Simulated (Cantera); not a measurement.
Charge: 1 mol CH₃OH, 1.6 mol NH₃, 1.6 mol H₂, equilibrated at 1898 K and 74.3 Torr.

Equilibrium computed with Cantera from the NASA thermochemical tables; the gas is ideal and each condensed phase is pure. Candidate condensed phases: C, C₆H₆, C₇H₈, C₈H₁₈, H₂O; 136 gas species. Kinetics and transport are ignored.

Base state: H₂ 0.767, CO 0.128, N₂ 0.102, H 0.00218, H₂O 6.96e-5, HCN 6.80e-5 (mole fractions); condensed: gas only.

What changes in the equilibrium state with this change: CH₃OH replaced by C₂H₂?


```csv
species,before,after
H₂,0.767,0.858
N₂,0.102,0.136
HCN,6.80e-5,0.00330
CO,0.128,0
H₂O,6.96e-5,0
C₂H₂ (acetylene),1.82e-7,0.000323
CH₄,8.28e-7,4.12e-5
"C(graphite), mol",0,1.98
```
